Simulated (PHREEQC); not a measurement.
PHREEQC input (ion-association model, phreeqc.dat):

```
SOLUTION 1
  temp 32
  units mol/kgw
  pH 7 charge
  Cl 0.002868
  Mn(2) 0.0014
  Zn 3.4e-05
  F 0.0017
END
```

Output (species under 1e-10 mol/kgw left out):

```
Initial solution 1.

-----------------------------Solution composition------------------------------

	Elements           Molality       Moles

	Cl                2.868e-03   2.868e-03
	F                 1.700e-03   1.700e-03
	Mn(2)             1.400e-03   1.400e-03
	Zn                3.400e-05   3.400e-05

----------------------------Description of solution----------------------------

                                       pH  =   3.133      Charge balance
                                       pe  =   4.000
    Specific Conductance (µS/cm,  32°C)  = 746
                        Density (g/cm³)  =   0.99520
                               Volume (L)  =   1.00504
                        Activity of water  =   1.000
                 Ionic strength (mol/kgw)  =   5.056e-03
                       Mass of water (kg)  =   1.000e+00
                 Total alkalinity (eq/kg)  =  -1.700e-03
                       Temperature (°C)  =  32.00
                  Electrical balance (eq)  =  -9.778e-16
 Percent error, 100*(Cat-|An|)/(Cat+|An|)  =  -0.00
                               Iterations  =   7
                                  Total H  = 1.110141e+02
                                  Total O  = 5.550622e+01

----------------------------Distribution of species----------------------------

                                               Log       Log       Log    mole V
   Species          Molality    Activity  Molality  Activity     Gamma  cm³/mol

   H+              7.903e-04   7.370e-04    -3.102    -3.133    -0.030      0.00
   H2O             5.551e+01   9.999e-01     1.744    -0.000     0.000     18.11
Cl            2.868e-03
   Cl-             2.856e-03   2.642e-03    -2.544    -2.578    -0.034     18.26
   MnCl+           1.193e-05   1.106e-05    -4.923    -4.956    -0.033     -1.58
   ZnCl+           2.567e-07   2.376e-07    -6.591    -6.624    -0.034     -7.64
   MnCl2           1.275e-08   1.276e-08    -7.895    -7.894     0.001     78.09
   ZnCl2           6.749e-10   6.757e-10    -9.171    -9.170     0.001     89.60
F             1.700e-03
   HF              9.068e-04   9.079e-04    -3.042    -3.042     0.001     12.79
   F-              7.816e-04   7.229e-04    -3.107    -3.141    -0.034     -1.25
   MnF+            5.544e-06   5.140e-06    -5.256    -5.289    -0.033     (0)
   HF2-            2.855e-06   2.643e-06    -5.544    -5.578    -0.033     22.36
   ZnF+            2.970e-07   2.750e-07    -6.527    -6.561    -0.033     (0)
Mn(2)         1.400e-03
   Mn+2            1.383e-03   1.028e-03    -2.859    -2.988    -0.129    -20.17
   MnCl+           1.193e-05   1.106e-05    -4.923    -4.956    -0.033     -1.58
   MnF+            5.544e-06   5.140e-06    -5.256    -5.289    -0.033     (0)
   MnCl2           1.275e-08   1.276e-08    -7.895    -7.894     0.001     78.09
Zn            3.400e-05
   Zn+2            3.345e-05   2.471e-05    -4.476    -4.607    -0.131    -25.68
   ZnF+            2.970e-07   2.750e-07    -6.527    -6.561    -0.033     (0)
   ZnCl+           2.567e-07   2.376e-07    -6.591    -6.624    -0.034     -7.64
   ZnCl2           6.749e-10   6.757e-10    -9.171    -9.170     0.001     89.60

------------------------------Saturation indices-------------------------------

  Phase               SI** log IAP   log K(305 K,   1 atm)

  H2(g)           -14.33    -17.44   -3.12  H2
  H2O(g)           -1.33     -0.00    1.33  H2O
  Hausmannite     -35.24     24.10   59.34  Mn3O4
  Manganite       -14.93     10.41   25.34  MnOOH
  O2(g)           -52.34    -55.28   -2.94  O2
  Pyrochroite     -11.92      3.28   15.20  Mn(OH)2
  Pyrolusite      -22.74     17.54   40.29  MnO2:H2O
  Zn(OH)2(e)       -9.84      1.66   11.50  Zn(OH)2

**For a gas, SI = log10(fugacity). Fugacity = pressure * phi / 1 atm.
  For ideal gases, phi = 1.
```

This is a speciation only: nothing precipitates in the calculation. Rows of some solids may be left out of the saturation table. The pe isn't typed and stays at its default of 4, so the indices of metals, sulfur and redox gases mean little. Solids whose constants lack an enthalpy keep their 25 °C log K in the table.
